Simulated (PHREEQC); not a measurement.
Synthetic water in mg/L, 25 °C, pH 3.14, pe 9.3:

```csv
constituent,mg/L
Na,402
K,12.4
Ca,401
Mg,26.4
Cl,301
S(6) as SO4,1610
Fe(3),0.345
Cd,22.6
Sr,18.5
F,0.717
Mn(2),1.89
```

Cl is adjusted to close the charge balance.
Valence states are taken as typed.

Computed with PHREEQC (ion-association model, wateq4f.dat).

Task: The ionic strength comes out as 0.0531 mol/kgw. What activity coefficients do SO4-2, Cd(SO4)2-2, Cl-, FeF+2, KSO4- get?

Result: SO4-2 0.45, Cd(SO4)2-2 0.45, Cl- 0.81, FeF+2 0.46, KSO4- 0.83.

This is a speciation only: nothing precipitates in the calculation. Examples of supersaturated solids here: Celestite, Hematite (slow to form). Others may be too. Species that the database lacks are ignored. Fluoro complexes past AlF4- and FeF3 are missing from the database.
